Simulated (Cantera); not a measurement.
**Si + CO₂ + H₂ (thermal oxidation and active oxidation of silicon)**

Feed: 1 mol Si, 0.045 mol CO₂, 2.7 mol H₂.

Equilibrium computed with Cantera from the NASA thermochemical tables; the gas is ideal and each condensed phase is pure. Candidate condensed phases: C, C₆H₆, C₇H₈, C₈H₁₈, H₂O, Si, SiC, SiO₂; 123 gas species. Each liquid is taken as pure. Mutual solubility and eutectic melting of coexisting phases are not modelled. The tables hold silica as quartz up to 1696 K and as liquid above; real silica turns to tridymite and cristobalite and melts near 1996 K. Equilibrium is a limit: real reactors are often held back by kinetics, nucleation or transport.

**Question.** Map the stable condensed phases over T = 827, 902, 977, 1052, 1127, 1202, 1277, 1352, 1427, 1502, 1577 °C and P in Pa = 0.10, 1.5, 22, 320, 4600, 68000, 1000000.

**Answer.** 
```
T in °C \ P in Pa
            0.10     1.5      22     320    4600   68000 1000000
   1577        A       B       C       C       C       C       D
   1502        A       C       C       C       C       C       D
   1427        B       C       C       C       C       D       D
   1352        C       C       C       C       C       D       D
   1277        C       C       C       C       D       D       D
   1202        C       C       C       C       D       D       D
   1127        C       C       C       D       D       D       D
   1052        C       C       C       D       D       D       D
    977        C       C       D       D       D       D       D
    902        C       D       D       D       D       D       D
    827        D       D       D       D       D       D       D
```
A: gas only; B: SiC; C: Si + SiC; D: Si + SiC + SiO₂.
